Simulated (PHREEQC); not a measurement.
PHREEQC input (ion-association model, wateq4f.dat):

```
SOLUTION 1
  temp 25
  units mmol/kgw
  pH 7 charge
  As(5) 5.2
  Na 54.4
  Cl 0.38
  Ca 0.19
END
```

Output (species under 1e-12 mol/kgw left out):

```
Initial solution 1.

-----------------------------Solution composition------------------------------

	Elements           Molality       Moles

	As(5)             5.200e-03   5.200e-03
	Ca                1.900e-04   1.900e-04
	Cl                3.800e-04   3.800e-04
	Na                5.440e-02   5.440e-02

----------------------------Description of solution----------------------------

                                       pH  =  12.488      Charge balance
                                       pe  =   4.000
                        Activity of water  =   0.998
                 Ionic strength (mol/kgw)  =   7.001e-02
                       Mass of water (kg)  =   1.000e+00
                 Total alkalinity (eq/kg)  =   4.920e-02
                       Temperature (°C)  =  25.00
                  Electrical balance (eq)  =  -6.569e-12
 Percent error, 100*(Cat-|An|)/(Cat+|An|)  =  -0.00
                               Iterations  =  10
                                  Total H  = 1.110517e+02
                                  Total O  = 5.556606e+01

----------------------------Distribution of species----------------------------

                                               Log       Log       Log    mole V
   Species          Molality    Activity  Molality  Activity     Gamma  cm³/mol

   OH-             3.900e-02   3.073e-02    -1.409    -1.512    -0.103     (0)
   H2O             5.551e+01   9.983e-01     1.744    -0.001     0.000     18.07
As(5)         5.200e-03
   AsO4-3          4.961e-03   6.785e-04    -2.304    -3.168    -0.864     (0)
   HAsO4-2         2.386e-04   9.857e-05    -3.622    -4.006    -0.384     (0)
   H2AsO4-         5.780e-10   4.633e-10    -9.238    -9.334    -0.096     (0)
Ca            1.900e-04
   Ca+2            1.496e-04   6.461e-05    -3.825    -4.190    -0.365     (0)
   CaOH+           4.037e-05   3.291e-05    -4.394    -4.483    -0.089     (0)
Cl            3.800e-04
   Cl-             3.800e-04   3.002e-04    -3.420    -3.523    -0.102     (0)
Na            5.440e-02
   Na+             5.440e-02   4.372e-02    -1.264    -1.359    -0.095     (0)

------------------------------Saturation indices-------------------------------

  Phase               SI** log IAP   log K(298 K,   1 atm)

  As2O5(cr)       -47.27    -39.04    8.23  As2O5
  Ca3(AsO4)2:4w    -0.00    -18.91  -18.91  Ca3(AsO4)2:4H2O
  H2(g)           -32.98    -36.13   -3.15  H2
  H2O(g)           -1.51     -0.00    1.51  H2O
  Halite           -6.46     -4.88    1.58  NaCl
  O2(g)           -17.24    -20.13   -2.89  O2
  Portlandite      -2.02     20.78   22.80  Ca(OH)2

**For a gas, SI = log10(fugacity). Fugacity = pressure * phi / 1 atm.
  For ideal gases, phi = 1.
```

Precipitation was switched off in this run. Species that the database lacks are ignored. The database has no arsenate complexes of Ca. Rows of some solids may be left out of the saturation table. The pe isn't typed and stays at its default of 4, so the indices of metals, sulfur and redox gases mean little.
